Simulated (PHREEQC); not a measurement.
Solution (30 °C): 0.014 mol/kgw TMAH, 0.00054 mol/kgw K2SiO3 and 4.2e-05 mol/kgw K3PO4. Closed to the air; pH follows from the charge balance.

All values are PHREEQC results (ion-association model, wateq4f.dat), not measurements.

Each row changes one thing in this solution. Precipitation was switched off in this run.

```
case                                                pH  HPO4-2 (mol/kgw)  PO4-3 (mol/kgw)  KHPO4- (mol/kgw)  H2PO4- (mol/kgw)
-----------------------------------------------  -----  ----------------  ---------------  ----------------  ----------------
as made                                          11.95           2.32e-5          1.87e-5           3.33e-8          2.86e-10
TMAH replaced by (CH3)4NCl at the same molality  10.59           4.05e-5          1.44e-6           5.81e-8           1.13e-8
temperature from 30 to 70 °C                         ?           3.63e-5          5.67e-6           5.00e-8                 ?
K2SiO3 from 0.00054 to 5.4e-05 mol/kgw           11.93           2.37e-5          1.83e-5                 ?          3.02e-10
K2SiO3 left out                                  11.93           2.38e-5          1.82e-5           3.61e-9          3.04e-10
TMAH from 0.014 to 0.028 mol/kgw                 12.22           1.49e-5          2.71e-5           1.83e-8          8.69e-11
TMAH from 0.014 to 0.007 mol/kgw                     ?           3.05e-5                ?           4.90e-8          7.61e-10
```

**Question.** Some entries are withheld; supply them.

**Answer.** 
- temperature from 30 to 70 °C, pH: 10.91
- temperature from 30 to 70 °C, H2PO4- (mol/kgw): 3.84e-9
- K2SiO3 from 0.00054 to 5.4e-05 mol/kgw, KHPO4- (mol/kgw): 6.68e-9
- TMAH from 0.014 to 0.007 mol/kgw, pH: 11.68
- TMAH from 0.014 to 0.007 mol/kgw, PO4-3 (mol/kgw): 1.15e-5

Complexes and solids missing from the database can't appear. (CH3)4N+ isn't in the database: it is added as a free cation with an ion size of 4 Å. H3PO4, which wateq4f.dat lacks, is added to it with the constant of phreeqc.dat. At this temperature some constants are extrapolated from 25 °C, and those without enthalpy data are left unchanged.
